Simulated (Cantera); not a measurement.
Ignition delay

Mixture: C2H4 : O2 : N2 = 1 : 6.38 : 24 (molar parts), equivalence ratio 0.47, at 413 Torr, adiabatic and at constant volume. Ignition delay is the time to a rise of 400 K.

Model: GRI-Mech 3.0 (53 species, 325 reactions), integrated in Cantera. GRI-Mech 3.0 was tuned for natural gas; its chemistry of ethylene as a main component is partial and can be far from experiment. Where the delays flatten at high temperature, the 400 K rule measures the pace of heat release, not the induction time.

```
T0 (K)  delay (ms)
------  ----------
1300         0.189
1350         0.141
1400         0.109
1450        0.0872
1500        0.0711
1550        0.0590
1600        0.0496
1650        0.0422
1700        0.0363
```

```json
{
  "apparent activation energy between 1600 and 1700 K": "71 kJ/mol"
}
```
